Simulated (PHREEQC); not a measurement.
Part of a PHREEQC output (ion-association model, phreeqc.dat) (species under 1e-09 mol/kgw left out):

```
Initial solution 1.

-----------------------------Solution composition------------------------------

	Elements           Molality       Moles

	Br                2.500e-02   2.500e-02
	Cl                8.640e-03   8.640e-03
	Fe(3)             2.800e-03   2.800e-03
	Mg                1.200e-04   1.200e-04

----------------------------Description of solution----------------------------

                                       pH  =   1.662      Charge balance
                                       pe  =   4.000
    Specific Conductance (µS/cm,  15°C)  = 7833
                        Density (g/cm³)  =   1.00084
                               Volume (L)  =   1.00165
                        Activity of water  =   0.999
                 Ionic strength (mol/kgw)  =   4.113e-02
                       Mass of water (kg)  =   1.000e+00
                 Total alkalinity (eq/kg)  =  -3.060e-02
                       Temperature (°C)  =  15.00
                  Electrical balance (eq)  =   4.346e-11
 Percent error, 100*(Cat-|An|)/(Cat+|An|)  =   0.00
                               Iterations  =  18
                                  Total H  = 1.110379e+02
                                  Total O  = 5.550644e+01

----------------------------Distribution of species----------------------------

                                               Log       Log       Log    mole V
   Species          Molality    Activity  Molality  Activity     Gamma  cm³/mol

   H+              2.522e-02   2.178e-02    -1.598    -1.662    -0.064      0.00
   H2O             5.551e+01   9.990e-01     1.744    -0.000     0.000     18.03
Br            2.500e-02
   Br-             2.500e-02   2.056e-02    -1.602    -1.687    -0.085     24.13
Cl            8.640e-03
   Cl-             8.435e-03   6.995e-03    -2.074    -2.155    -0.081     17.82
   FeCl+2          1.952e-04   9.655e-05    -3.710    -4.015    -0.306     (0)
   FeCl2+          4.993e-06   4.187e-06    -5.302    -5.378    -0.076     (0)
   FeCl3           2.901e-09   2.929e-09    -8.537    -8.533     0.004     (0)
Fe(3)         2.800e-03
   Fe+3            2.377e-03   6.345e-04    -2.624    -3.198    -0.574     (0)
   FeOH+2          2.065e-04   1.022e-04    -3.685    -3.991    -0.306     (0)
   FeCl+2          1.952e-04   9.655e-05    -3.710    -4.015    -0.306     (0)
   Fe2(OH)2+4      7.741e-06   4.308e-07    -5.111    -6.366    -1.254     (0)
   FeCl2+          4.993e-06   4.187e-06    -5.302    -5.378    -0.076     (0)
   Fe(OH)2+        1.245e-06   1.048e-06    -5.905    -5.980    -0.075     (0)
   Fe3(OH)4+5      2.235e-08   2.451e-10    -7.651    -9.611    -1.960     (0)
   FeCl3           2.901e-09   2.929e-09    -8.537    -8.533     0.004     (0)
Mg            1.200e-04
   Mg+2            1.200e-04   6.154e-05    -3.921    -4.211    -0.290    -21.02

------------------------------Saturation indices-------------------------------

  Phase               SI** log IAP   log K(288 K,   1 atm)

  Fe(OH)3(a)       -3.10      1.79    4.89  Fe(OH)3
  Goethite          2.42      1.79   -0.63  FeOOH
  H2(g)           -11.36    -14.43   -3.07  H2
  H2O(g)           -1.77     -0.00    1.77  H2O
  Hematite          6.80      3.57   -3.22  Fe2O3
  O2(g)           -64.05    -66.86   -2.81  O2

**For a gas, SI = log10(fugacity). Fugacity = pressure * phi / 1 atm.
  For ideal gases, phi = 1.
```

Task: What share of the Fe does its main species hold, and what mean charge does dissolved Fe carry?

Result: Fe+3 holds 85 % of the Fe; over all its species the charge per Fe is 2.85.

No solid was allowed to form. Examples of supersaturated solids here: Hematite (slow to form), Goethite (slow to form). Others may be too. Rows of some solids may be left out of the saturation table. The pe isn't typed and stays at its default of 4, so the indices of metals, sulfur and redox gases mean little. The printed conductance leaves out ions that have no diffusion coefficient in the database. Solids whose constants lack an enthalpy keep their 25 °C log K in the table.
